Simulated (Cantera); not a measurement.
What does this Cantera script print?

```python
import numpy as np
import cantera as ct

gas_names = """
    VO2 N2 NO2 O3 OH H
""".split()
cond_names = """
    V(cr) V(L) VN(s) VO(s) VO(L) V2O3(s) V2O3(L)
""".split()


# ... load() reads the species with a 1 bar reference pressure and builds the phases ...
species = {s.name: s for s in load("nasa_gas.yaml", gas_names) + load("nasa_condensed.yaml", cond_names)}
# Each term lists the table entries of one substance; the one whose range holds T is used.
reactions = {
    '2 VO2(g) + N2(g) = 2 NO2(g) + 2 V':
        [(-2, ['VO2']), (-1, ['N2']), (2, ['NO2']), (2, ['V(cr)', 'V(L)'])],
    '3 VO2(g) = 3 V + 2 O3(g)':
        [(-3, ['VO2']), (3, ['V(cr)', 'V(L)']), (2, ['O3'])],
    '2 OH(g) + 2 VN = N2(g) + 2 VO + 2 H(g)':
        [(-2, ['OH']), (-2, ['VN(s)']), (1, ['N2']), (2, ['VO(s)', 'VO(L)']), (2, ['H'])],
    'V2O3 = VO2(g) + VO':
        [(-1, ['V2O3(s)', 'V2O3(L)']), (1, ['VO2']), (1, ['VO(s)', 'VO(L)'])],
}


def pick(names, T):
    return next(species[n] for n in names if species[n].thermo.min_temp <= T <= species[n].thermo.max_temp)


results = []
for label, terms in reactions.items():
    print(label)
    print("     T/K   dH/kJ  dS/(J/K)   dG/kJ   log10 K")
    for T in [300, 1475, 1525, 1575, 1625, 1675, 1725, 1775, 1825, 1875, 1925, 1975]:
        used = [(nu, pick(names, T)) for nu, names in terms]
        dH = sum(nu * s.thermo.h(T) for nu, s in used) / 1e6
        dS = sum(nu * s.thermo.s(T) for nu, s in used) / 1e3
        dG = dH - T * dS / 1e3
        logK = -dG * 1e6 / (ct.gas_constant * T * np.log(10))
        results.append((label, T, dH, dS, dG, logK, [s.name for _, s in used]))
        print(f"{T:8g} {dH:8.1f} {dS:8.1f} {dG:8.1f} {logK:8.2f}")
```

It prints:

```
2 VO2(g) + N2(g) = 2 NO2(g) + 2 V
     T/K   dH/kJ  dS/(J/K)   dG/kJ   log10 K
     300    533.7   -183.9    588.8  -102.52
    1475    556.6   -157.9    789.6   -27.96
    1525    558.3   -156.8    797.4   -27.31
    1575    560.0   -155.7    805.2   -26.71
    1625    561.8   -154.6    813.0   -26.13
    1675    563.7   -153.5    820.7   -25.59
    1725    565.6   -152.3    828.3   -25.08
    1775    567.6   -151.2    835.9   -24.60
    1825    569.6   -150.1    843.5   -24.14
    1875    571.7   -148.9    850.9   -23.71
    1925    573.9   -147.8    858.4   -23.29
    1975    576.2   -146.6    865.7   -22.90
3 VO2(g) = 3 V + 2 O3(g)
     T/K   dH/kJ  dS/(J/K)   dG/kJ   log10 K
     300    981.5   -230.9   1050.8  -182.96
    1475   1020.1   -183.4   1290.6   -45.70
    1525   1022.6   -181.7   1299.7   -44.52
    1575   1025.3   -180.0   1308.8   -43.40
    1625   1028.1   -178.2   1317.7   -42.36
    1675   1031.1   -176.4   1326.6   -41.37
    1725   1034.3   -174.5   1335.4   -40.44
    1775   1037.7   -172.6   1344.0   -39.55
    1825   1041.2   -170.6   1352.6   -38.71
    1875   1044.9   -168.6   1361.1   -37.92
    1925   1048.9   -166.5   1369.5   -37.16
    1975   1053.0   -164.4   1377.8   -36.44
2 OH(g) + 2 VN = N2(g) + 2 VO + 2 H(g)
     T/K   dH/kJ  dS/(J/K)   dG/kJ   log10 K
     300    -71.9     57.3    -89.1    15.51
    1475    -41.7     97.4   -185.3     6.56
    1525    -40.2     98.3   -190.2     6.51
    1575    -38.8     99.3   -195.1     6.47
    1625    -37.3    100.2   -200.1     6.43
    1675    -35.8    101.1   -205.1     6.40
    1725    -34.3    102.0   -210.2     6.37
    1775    -32.8    102.8   -215.3     6.34
    1825    -31.3    103.7   -220.5     6.31
    1875    -29.7    104.5   -225.7     6.29
    1925    -28.2    105.3   -230.9     6.27
    1975    -26.6    106.2   -236.2     6.25
V2O3 = VO2(g) + VO
     T/K   dH/kJ  dS/(J/K)   dG/kJ   log10 K
     300    554.3    206.1    492.5   -85.75
    1475    528.2    171.9    274.6    -9.72
    1525    526.8    171.0    266.0    -9.11
    1575    525.4    170.1    257.5    -8.54
    1625    523.9    169.2    249.0    -8.00
    1675    522.4    168.2    240.6    -7.50
    1725    520.9    167.3    232.2    -7.03
    1775    519.3    166.4    223.9    -6.59
    1825    517.7    165.5    215.6    -6.17
    1875    516.0    164.6    207.3    -5.78
    1925    514.3    163.7    199.1    -5.40
    1975    512.5    162.8    190.9    -5.05
```

Cantera with NASA thermochemical tables; ideal gases at 1 bar, condensed phases pure. VN, VO: taken at fixed stoichiometry. Condensed species are held in their standard states even where they would react or evaporate.
